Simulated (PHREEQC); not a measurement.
Part of a PHREEQC output (ion-association model, phreeqc.dat) (species under 1e-09 mol/kgw left out):

```
Initial solution 1.

-----------------------------Solution composition------------------------------

	Elements           Molality       Moles

	K                 1.400e-02   1.400e-02
	Si                1.000e-04   1.000e-04

----------------------------Description of solution----------------------------

                                       pH  =  12.255      Charge balance
                                       pe  =   4.000
    Specific Conductance (µS/cm,  20°C)  = 3096
                        Density (g/cm³)  =   0.99893
                               Volume (L)  =   1.00187
                        Activity of water  =   1.000
                 Ionic strength (mol/kgw)  =   1.401e-02
                       Mass of water (kg)  =   1.000e+00
                 Total alkalinity (eq/kg)  =   1.400e-02
                       Temperature (°C)  =  20.00
                  Electrical balance (eq)  =   1.041e-17
 Percent error, 100*(Cat-|An|)/(Cat+|An|)  =   0.00
                               Iterations  =  10
                                  Total H  = 1.110266e+02
                                  Total O  = 5.552051e+01

----------------------------Distribution of species----------------------------

                                               Log       Log       Log    mole V
   Species          Molality    Activity  Molality  Activity     Gamma  cm³/mol

   OH-             1.389e-02   1.230e-02    -1.857    -1.910    -0.053     -4.24
   H2O             5.551e+01   9.995e-01     1.744    -0.000     0.000     18.05
K             1.400e-02
   K+              1.400e-02   1.241e-02    -1.854    -1.906    -0.052      8.91
Si            1.000e-04
   H3SiO4-         8.878e-05   7.879e-05    -4.052    -4.104    -0.052     27.91
   H2SiO4-2        1.087e-05   6.890e-06    -4.964    -5.162    -0.198     (0)
   H4SiO4          3.546e-07   3.557e-07    -6.450    -6.449     0.001     52.53

------------------------------Saturation indices-------------------------------

  Phase               SI** log IAP   log K(293 K,   1 atm)

  Chalcedony       -2.84     -6.45   -3.61  SiO2
  H2(g)           -32.55    -35.64   -3.09  H2
  H2O(g)           -1.63     -0.00    1.63  H2O
  O2(g)           -19.89    -22.75   -2.85  O2
  Quartz           -2.39     -6.45   -4.06  SiO2
  SiO2(a)          -3.69     -6.45   -2.75  SiO2

**For a gas, SI = log10(fugacity). Fugacity = pressure * phi / 1 atm.
  For ideal gases, phi = 1.
```

Q: What share of the Si does its main species hold, and what mean charge does dissolved Si carry?

A: H3SiO4- holds 89 % of the Si; over all its species the charge per Si is -1.11.

Precipitation was switched off in this run. Species that the database lacks are ignored. Rows of some solids may be left out of the saturation table. The pe isn't typed and stays at its default of 4, so the indices of metals, sulfur and redox gases mean little.
